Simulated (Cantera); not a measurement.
# Thermodynamics of carbon deposition, reforming and gasification, feed C + CO2 + N2

Input: 1 mol C, 0.25 mol CO2, 0.26 mol N2, held at 0.0750 Torr.

Cantera equilibrium calculation (NASA polynomials, part measured and part estimated; ideal gas, pure solids and liquids). Candidate condensed phases: C; 24 gas species. Rates play no part.

```tsv
T (K)	log p CO	log p N2	log p CO2	log p CN	log p C3	n C(graphite)
500	-6.55	-4.29	-4.31	<-16	<-16	0.999
700	-4.29	-4.42	-4.97	<-16	<-16	0.823
900	-4.18	-4.47	-7.62	<-16	<-16	0.750
1100	-4.18	-4.47	-9.42	<-16	<-16	0.750
1300	-4.18	-4.47	-10.65	-14.62	<-16	0.750
1500	-4.18	-4.47	-11.54	-12.27	<-16	0.750
1700	-4.18	-4.47	-12.21	-10.49	-14.35	0.750
1900	-4.18	-4.47	-12.74	-9.08	-11.68	0.750
2100	-4.18	-4.47	-13.15	-7.94	-9.54	0.750
```
log p: log10 of the partial pressure in bar; n: condensed amount in mol.

From 500 K to 2100 K the condensed part is C(graphite). The main C-bearing gas is CO2 at 500 K and CO at 2100 K.
